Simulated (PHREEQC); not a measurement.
PHREEQC input (ion-association model, wateq4f.dat):

```
SOLUTION_SPECIES
  PO4-3 + 3H+ = H3PO4  # constants of phreeqc.dat
    -log_k 21.721
    -delta_h -10.1 kJ
SOLUTION 1
  temp 25
  units mol/kgw
  pH 7 charge
  P 0.13
  F 0.13
  Si 5.7e-07
SOLUTION 2
  temp 25
  units mol/kgw
  pH 7 charge
  As(5) 0.00074
  Na 0.00148
  Cl 0.1004
  Ca 0.0032
END
SELECTED_OUTPUT 1
  -reset false
  -pH true
  -pe true
  -ionic_strength true
  -water true
  -totals As Ca Cl F Na P Si As(3) As(5)
  -molalities H+ H3AsO4 Ca+2 Cl- F- Na+ PO4-3 H4SiO4 H3SiO4- H2SiO4-2
    HPO4-2 H2PO4- NaHPO4- CaHPO4 CaOH+ O2 CaPO4- CaH2PO4+ OH- CaF+
    SiF6-2 HF HF2- H2AsO3- HAsO3-2 AsO3-3 H4AsO3+ H2AsO4- HAsO4-2 AsO4-3
    H3AsO3 H2F2 NaF H3PO4
  -equilibrium_phases Fluorite Portlandite Hydroxyapatite Fluorapatite SiO2(a) Ca3(AsO4)2:4w Halite
PRINT
  -reset false
MIX 1
  1 1
  2 0
EQUILIBRIUM_PHASES 1
  Fluorite 0 0
  Portlandite 0 0
  Hydroxyapatite 0 0
  Fluorapatite 0 0
  SiO2(a) 0 0
  Ca3(AsO4)2:4w 0 0
  Halite 0 0
  O2(g) -0.68 10
END
# ... the last block is repeated for the other 10 points of share of solution B
```

Selected output (columns that matter, 11 of 11 rows; share of solution B added in front):

```
share of solution B	pH	mu	As	Ca	Cl	F	Na	P	Si	m_H+	m_H3AsO4	m_Ca+2	m_Cl-	Fluorite
0	1.5518	0.032211	0	0	0	0.13	0	0.13	5.7e-07	0.03221	0	0	0	0
0.1	1.5008	0.036638	7.4e-05	2.2519e-05	0.01004	0.11641	0.000148	0.117	5.13e-07	0.036433	6.2137e-05	1.7037e-05	0.01004	0.00029748
0.2	1.4488	0.0417	0.000148	3.3784e-05	0.02008	0.10279	0.000296	0.104	4.56e-07	0.041316	0.00012638	2.6954e-05	0.02008	0.00060622
0.3	1.397	0.047415	0.000222	5.2588e-05	0.03012	0.089185	0.000444	0.091	3.99e-07	0.046831	0.00019248	4.3966e-05	0.03012	0.00090741
0.4	1.3465	0.053751	0.000296	8.5386e-05	0.04016	0.075611	0.000592	0.078	3.42e-07	0.052925	0.00026012	7.4326e-05	0.04016	0.0011946
0.5	1.2981	0.06066	0.00037	0.00014631	0.0502	0.062093	0.00074	0.065	2.85e-07	0.05951	0.00032899	0.00013179	0.0502	0.0014537
0.6	1.2527	0.068105	0.000444	0.00027058	0.06024	0.048701	0.000888	0.052	2.28e-07	0.066445	0.00039878	0.00025084	0.06024	0.0016494
0.7	1.2115	0.076121	0.000518	0.00056205	0.07028	0.035644	0.001036	0.039	1.71e-07	0.073456	0.00046913	0.00053369	0.07028	0.001678
0.8	1.178	0.085007	0.000592	0.0013751	0.08032	0.02363	0.001184	0.026	1.14e-07	0.079784	0.00053945	0.001332	0.08032	0.0011849
0.9	1.153	0.094851	0.000666	0.00288	0.09036	0.013	0.001332	0.013	5.7e-08	0.084965	0.00060938	0.0028372	0.09036	0
1	1.1176	0.10366	0.00074	0.0032	0.1004	0	0.00148	0	0	0.092579	0.00068117	0.0032	0.1004	0
```

wateq4f.dat counts part of the HF as a dimer, H2F2, which phreeqc.dat doesn't know; its constant is uncertain. H3PO4, which wateq4f.dat lacks, is added to it with the constant of phreeqc.dat. SiF6-2 is the database's only silicon fluoride. The database has no arsenate complexes of Ca.
